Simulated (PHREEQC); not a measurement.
Consider water at 25 °C with 3.7 mmol/kgw H3AsO3, 4.1 mmol/kgw H3PO4 and 15 mmol/kgw NaCl. Closed to the air; pH follows from the charge balance.

The numbers come from PHREEQC with the ion-association model, wateq4f.dat.

| quantity | before | after |
|---|---|---|
| pH | 2.57 | 2.81 |
| SI of Halite (NaCl) | -5.35 | -5.92 |

Q: Name the change that produced these shifts.
A. NaCl from 0.015 to 0.0135 mol/kgw
B. H3PO4 left out
C. diluted 2-fold with water
D. H3AsO3 left out
E. NaCl from 0.015 to 0.0165 mol/kgw

A: C, diluted 2-fold with water

This is a speciation only: nothing precipitates in the calculation. H3PO4, which wateq4f.dat lacks, is added to it with the constant of phreeqc.dat.
